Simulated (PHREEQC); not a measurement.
PHREEQC input (ion-association model, wateq4f.dat):

```
SOLUTION 1
  temp 80
  units mol/kgw
  pH 7 charge
  S(6) 0.116058
  Cu(2) 5.8e-05
  Mg 0.016
END
```

Output (species under 1e-10 mol/kgw left out):

```
Initial solution 1.

-----------------------------Solution composition------------------------------

	Elements           Molality       Moles

	Cu(2)             5.800e-05   5.800e-05
	Mg                1.600e-02   1.600e-02
	S(6)              1.161e-01   1.161e-01

----------------------------Description of solution----------------------------

                                       pH  =   1.108      Charge balance
                                       pe  =   4.000
                        Activity of water  =   0.996
                 Ionic strength (mol/kgw)  =   1.361e-01
                       Mass of water (kg)  =   1.000e+00
                 Total alkalinity (eq/kg)  =  -2.000e-01
                       Temperature (°C)  =  80.00
                  Electrical balance (eq)  =   4.163e-17
 Percent error, 100*(Cat-|An|)/(Cat+|An|)  =   0.00
                               Iterations  =  10
                                  Total H  = 1.112124e+02
                                  Total O  = 5.597045e+01

----------------------------Distribution of species----------------------------

                                               Log       Log       Log    mole V
   Species          Molality    Activity  Molality  Activity     Gamma  cm³/mol

   H+              9.805e-02   7.802e-02    -1.009    -1.108    -0.099      0.00
   H2O             5.551e+01   9.962e-01     1.744    -0.002     0.000     18.54
Cu(2)         5.800e-05
   Cu+2            4.769e-05   1.572e-05    -4.322    -4.804    -0.482     (0)
   CuSO4           1.031e-05   1.063e-05    -4.987    -4.973     0.014     (0)
Mg            1.600e-02
   Mg+2            9.948e-03   3.351e-03    -2.002    -2.475    -0.473     (0)
   MgSO4           6.052e-03   6.245e-03    -2.218    -2.205     0.014     (0)
S(6)          1.161e-01
   HSO4-           1.020e-01   7.472e-02    -0.992    -1.127    -0.135     (0)
   SO4-2           8.043e-03   2.404e-03    -2.095    -2.619    -0.524     (0)
   MgSO4           6.052e-03   6.245e-03    -2.218    -2.205     0.014     (0)
   CuSO4           1.031e-05   1.063e-05    -4.987    -4.973     0.014     (0)

------------------------------Saturation indices-------------------------------

  Phase               SI** log IAP   log K(353 K,   1 atm)

  Antlerite       -20.89    -12.60    8.29  Cu3(OH)4SO4
  Brochantite     -30.54    -15.20   15.34  Cu4(OH)6SO4
  Brucite         -14.01     -0.26   13.75  Mg(OH)2
  Chalcanthite     -4.96     -7.43   -2.48  CuSO4:5H2O
  Cu(OH)2          -9.49     -2.59    6.90  Cu(OH)2
  CuOCuSO4        -17.48    -10.01    7.47  CuO:CuSO4
  CuSO4            -8.36     -7.42    0.94  CuSO4
  Epsomite         -3.29     -5.11   -1.82  MgSO4:7H2O
  H2(g)           -10.22    -13.57   -3.35  H2
  H2O(g)           -0.31     -0.00    0.31  H2O
  Langite         -27.47    -15.20   12.27  Cu4(OH)6SO4:H2O
  O2(g)           -47.16    -50.26   -3.11  O2
  Tenorite         -8.47     -2.59    5.88  CuO

**For a gas, SI = log10(fugacity). Fugacity = pressure * phi / 1 atm.
  For ideal gases, phi = 1.
```

No solid was allowed to form. Constants without temperature data keep their 25 °C values here. Rows of some solids may be left out of the saturation table. The pe isn't typed and stays at its default of 4, so the indices of metals, sulfur and redox gases mean little. Solids whose constants lack an enthalpy keep their 25 °C log K in the table.
